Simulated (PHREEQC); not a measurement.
0.4 mol of Pyrite (FeS2) reacts with 1 kg of water holding 0.0065 mol H2SO4 and 0.003 mol MgCl2 at 25 °C by the database's rate law, with log area 0.7 (m² per mol), exponents 0.67, 0.5 (O2) and -0.11 (H+). Oxygen alone is held at its pressure in air (log pO2 = -0.68). No CO2 enters from the air. Nothing may precipitate in this run.

Base run: PHREEQC, ion-association model, phreeqc.dat. Each further column changes one thing. The table gives dissolved Fe (mol/kgw).

```csv
time (s),base,surface area ten times larger
6250,2.17e-6,2.17e-5
12500,4.35e-6,4.35e-5
18750,6.52e-6,6.52e-5
25000,8.69e-6,8.69e-5
37500,1.30e-5,0.000130
43750,1.52e-5,0.000152
50000,1.74e-5,0.000174
56250,1.96e-5,0.000195
62500,2.17e-5,0.000217
68750,2.39e-5,0.000239
81250,2.82e-5,0.000282
87500,3.04e-5,0.000304
93750,3.26e-5,0.000326
100000,3.48e-5,0.000347
```

In at least one series the solution becomes supersaturated in solids that the run did not let form, among them Hematite.
